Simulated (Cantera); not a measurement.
A Cantera script and what it prints.

```python
import numpy as np
import cantera as ct

gas_names = """
    N NO2 N2O
""".split()
cond_names = """
    NbO2(I) NbO2(II) NbO2(III) NbO2(L) NbO(s) NbO(L) Nb(cr) Nb(L)
""".split()


# ... load() reads the species with a 1 bar reference pressure and builds the phases ...
species = {s.name: s for s in load("nasa_gas.yaml", gas_names) + load("nasa_condensed.yaml", cond_names)}
# Each term lists the table entries of one substance; the one whose range holds T is used.
reactions = {
    'N(g) + 2 NbO2 = NO2(g) + 2 NbO':
        [(-1, ['N']), (-2, ['NbO2(I)', 'NbO2(II)', 'NbO2(III)', 'NbO2(L)']), (1, ['NO2']), (2, ['NbO(s)', 'NbO(L)'])],
    '3 NbO + N2O(g) = 3 Nb + 2 NO2(g)':
        [(-3, ['NbO(s)', 'NbO(L)']), (-1, ['N2O']), (3, ['Nb(cr)', 'Nb(L)']), (2, ['NO2'])],
}


def pick(names, T):
    return next(species[n] for n in names if species[n].thermo.min_temp <= T <= species[n].thermo.max_temp)


results = []
for label, terms in reactions.items():
    print(label)
    print("     T/K   dH/kJ  dS/(J/K)   dG/kJ   log10 K")
    for T in [300, 2225, 2300, 2375, 2450, 2525, 2600, 2675, 2750, 2825, 2900, 2975]:
        used = [(nu, pick(names, T)) for nu, names in terms]
        dH = sum(nu * s.thermo.h(T) for nu, s in used) / 1e6
        dS = sum(nu * s.thermo.s(T) for nu, s in used) / 1e3
        dG = dH - T * dS / 1e3
        logK = -dG * 1e6 / (ct.gas_constant * T * np.log(10))
        results.append((label, T, dH, dS, dG, logK, [s.name for _, s in used]))
        print(f"{T:8g} {dH:8.1f} {dS:8.1f} {dG:8.1f} {logK:8.2f}")
```

It prints:

```
N(g) + 2 NbO2 = NO2(g) + 2 NbO
     T/K   dH/kJ  dS/(J/K)   dG/kJ   log10 K
     300    312.1     69.8    291.1   -50.69
    2225    249.2      8.9    229.4    -5.39
    2300    247.3      8.1    228.8    -5.20
    2375    245.5      7.3    228.2    -5.02
    2450    243.7      6.5    227.7    -4.85
    2525    241.9      5.8    227.3    -4.70
    2600    240.2      5.1    226.8    -4.56
    2675    238.4      4.5    226.5    -4.42
    2750    236.7      3.8    226.2    -4.30
    2825    234.9      3.2    225.9    -4.18
    2900    233.2      2.6    225.7    -4.07
    2975    231.5      2.0    225.5    -3.96
3 NbO + N2O(g) = 3 Nb + 2 NO2(g)
     T/K   dH/kJ  dS/(J/K)   dG/kJ   log10 K
     300   1245.7    231.5   1176.3  -204.81
    2225    946.9     75.0    780.1   -18.31
    2300    945.1     74.2    774.5   -17.59
    2375    943.4     73.5    769.0   -16.91
    2450    942.0     72.9    763.5   -16.28
    2525    940.8     72.4    758.0   -15.68
    2600    940.0     72.1    752.6   -15.12
    2675    939.4     71.8    747.2   -14.59
    2750    939.2     71.8    741.8   -14.09
    2825   1017.6    100.3    734.3   -13.58
    2900   1015.4     99.5    726.8   -13.09
    2975   1013.3     98.8    719.3   -12.63
```

Source: NASA polynomial tables (part measured, part estimated), evaluated in Cantera. NbO: taken at fixed stoichiometry. Condensed species are held in their standard states even where they would react or evaporate.
